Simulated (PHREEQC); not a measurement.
Solution (25 °C): 0.0017 mol HF, 0.0021 mol (CH3)4NF, 0.0019 mol H2SiF6 and 0.013 mol H3PO4 per kg of water. Closed to the air; pH follows from the charge balance.

All values are PHREEQC results (ion-association model, wateq4f.dat), not measurements.

| quantity | before | after |
|---|---|---|
| pH | 2.12 | 5.19 |
| ionic strength (mol/kgw) | 0.0123 | 0.0283 |
| H2PO4- (mol/kgw) | 0.00650 | 0.0128 |
| H3PO4 (mol/kgw) | 0.00650 | 1.05e-5 |
| HF (mol/kgw) | 0.00401 | 0.000122 |
| F- (mol/kgw) | 0.000396 | 0.0148 |
| SI of Quartz (SiO2) | +0.05 | +1.25 |

Which change was made?
(A) temperature from 25 to 55 °C
(B) H3PO4 replaced by (NH4)2HPO4 at the same molality
(C) diluted 2-fold with water
(D) HF replaced by NH4F at the same molality
(E) diluted 100-fold with water

B, H3PO4 replaced by (NH4)2HPO4 at the same molality

Precipitation was switched off in this run. Some of these states are supersaturated (in Quartz (slow to form), Chalcedony (slow to form), for instance). (CH3)4N+ isn't in the database: it is added as a free cation with an ion size of 4 Å. H3PO4, which wateq4f.dat lacks, is added to it with the constant of phreeqc.dat. SiF6-2 is the database's only silicon fluoride.
